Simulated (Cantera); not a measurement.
What does this Cantera script print?

```python
import numpy as np
import cantera as ct

gas = ct.Solution("gri30.yaml")
gas.TPX = 775, 100000, {'C2H6': 1, 'O2': 5.74, 'N2': 21.6}
inlet = ct.Reservoir(gas, clone=True)
gas.equilibrate("HP")  # start burning
reactor = ct.IdealGasConstPressureReactor(gas, energy="on", clone=False)
exhaust = ct.Reservoir(gas, clone=True)
tau = [0.35, 0.15, 0.067, 0.029, 0.013, 0.0055, 0.0024, 0.0011, 0.00046, 0.0002, 8.7e-05, 3.8e-05][0]
for a, b in ((inlet, reactor), (reactor, exhaust)):
    ct.MassFlowController(a, b, mdot=lambda t: reactor.mass / tau)
net = ct.ReactorNet([reactor])
show = ['C2H6', 'O2', 'C2H4', 'NO', 'H2']

rows = []
print(f"{'tau/s':>10s}{'T/K':>9s}" + "".join(f"{s:>11s}" for s in show))
for tau in [0.35, 0.15, 0.067, 0.029, 0.013, 0.0055, 0.0024, 0.0011, 0.00046, 0.0002, 8.7e-05, 3.8e-05]:
    net.initial_time = 0.0
    net.advance(30 * tau)
    before = gas.X
    net.advance(40 * tau)
    drift = np.max(np.abs(gas.X - before) / (gas.X + 1e-9))
    rows.append([gas.T, *gas[show].X, drift])
    print(f"{tau:10.3e}{gas.T:9.1f}" + "".join(f"{x:11.3e}" for x in gas[show].X))
```

Output:

```
     tau/s      T/K       C2H6         O2       C2H4         NO         H2
 3.500e-01   2077.6  9.979e-08  7.660e-02  2.847e-07  1.284e-03  2.193e-04
 1.500e-01   2076.3  2.212e-07  7.688e-02  6.204e-07  7.224e-04  2.560e-04
 6.700e-02   2072.1  4.570e-07  7.705e-02  1.237e-06  4.307e-04  3.276e-04
 2.900e-02   2063.3  9.286e-07  7.718e-02  2.337e-06  2.673e-04  4.697e-04
 1.300e-02   2049.0  1.762e-06  7.736e-02  3.923e-06  1.733e-04  7.023e-04
 5.500e-03   2025.8  3.420e-06  7.770e-02  6.223e-06  1.062e-04  1.086e-03
 2.400e-03   1994.4  6.465e-06  7.826e-02  9.035e-06  6.397e-05  1.603e-03
 1.100e-03   1955.8  1.197e-05  7.913e-02  1.240e-05  3.960e-05  2.216e-03
 4.600e-04   1901.7  2.500e-05  8.079e-02  1.802e-05  2.365e-05  3.002e-03
 2.000e-04   1838.3  5.570e-05  8.377e-02  2.915e-05  1.399e-05  3.783e-03
 8.700e-05   1756.7  1.573e-04  9.030e-02  6.892e-05  6.654e-06  4.667e-03
 3.800e-05    775.0  3.529e-02  2.025e-01  7.867e-18 -2.413e-20 -1.888e-16
```

Detailed kinetics in Cantera: GRI-Mech 3.0 (53 species, 325 reactions).
